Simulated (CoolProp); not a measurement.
A simple Rankine cycle with diethyl ether: condensing at 299.15 K, boiler at 0.779 MPa, turbine inlet 383 K, turbine efficiency 0.7, pump efficiency 0.6, no recuperator. Each further row changes one setting.

Values from CoolProp's reference Helmholtz-energy equation of state, Thol 2014.

| case | thermal efficiency (%) | net work (kJ/kg) | heat in (kJ/kg) | turbine exit temperature (K) | volume ratio over the turbine |
|---|---|---|---|---|---|
| as stated | 11.8 | 57.9 | 489 | 336.9 | 10.9 |
| turbine inlet 403 K | 11.7 | 62.6 | 533 | 358.5 | 10.6 |
| condensing temperature 291.15 K | 12.9 | 65.6 | 508 | 332.0 | 14.8 |
| boiler pressure 0.545 MPa | 10.3 | 51.6 | 500 | 346.3 | 7.33 |
| turbine efficiency 0.6 | 10.1 | 49.4 | 489 | 341.6 | 11.1 |
